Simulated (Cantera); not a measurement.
Predominance diagram of Cr at 1325 K against the partial pressures of O2 and N2 (log10, bar). Standard-state values (1 bar) from the NASA 1993 polynomials, evaluated with Cantera. Candidates: Cr(s), CrN(s), Cr2N(s), Cr2O3(s). Only these pure phases compete in this equilibrium. 

```
log p(N2) \ log p(O2)
        columns: -26, -24.1, -22.3, -20.4, -18.6, -16.7, -14.9, -13, -11.1, -9.3, -7.4, -5.6, -3.7, -1.9, 0
      1  A A A A B B B B B B B B B B B
    0.1  A A A A B B B B B B B B B B B
   -0.8  C C C C B B B B B B B B B B B
   -1.8  C C C B B B B B B B B B B B B
   -2.7  D D D B B B B B B B B B B B B
   -3.6  D D D B B B B B B B B B B B B
   -4.5  D D D B B B B B B B B B B B B
   -5.5  D D D B B B B B B B B B B B B
   -6.4  D D D B B B B B B B B B B B B
   -7.3  D D D B B B B B B B B B B B B
   -8.2  D D D B B B B B B B B B B B B
   -9.2  D D D B B B B B B B B B B B B
  -10.1  D D D B B B B B B B B B B B B
    -11  D D D B B B B B B B B B B B B
```

A: CrN(s); B: Cr2O3(s); C: Cr2N(s); D: Cr(s).
